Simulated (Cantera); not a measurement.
Source: NASA polynomial tables (part measured, part estimated), evaluated in Cantera. Values are per mole of reaction as written; species without (g) are pure solids or liquids, kept so even where they would boil at 1 bar.

3 KOH = 3 K(g) + O3(g) + 3 H(g), with ΔH° = 2336.9 kJ and ΔS° = 827.3 J/K at 300 K.

How far is the shortcut ΔG° ≈ ΔH°(300 K) − T·ΔS°(300 K) from the full temperature-dependent value at 975, 1025, 1075, 1125, 1175 K?


```tsv
T (K)	shortcut (kJ)	full (kJ)	difference (kJ)	difference in log10 K	condensed phases
975	1530.3	1583.5	-53.2	2.85	KOH(l)
1025	1489.0	1549.4	-60.5	3.08	KOH(l)
1075	1447.6	1515.5	-67.9	3.30	KOH(l)
1125	1406.2	1481.7	-75.5	3.50	KOH(l)
1175	1364.9	1448.1	-83.2	3.70	KOH(l)
```
The shortcut ignores heat capacities and the phase changes listed.
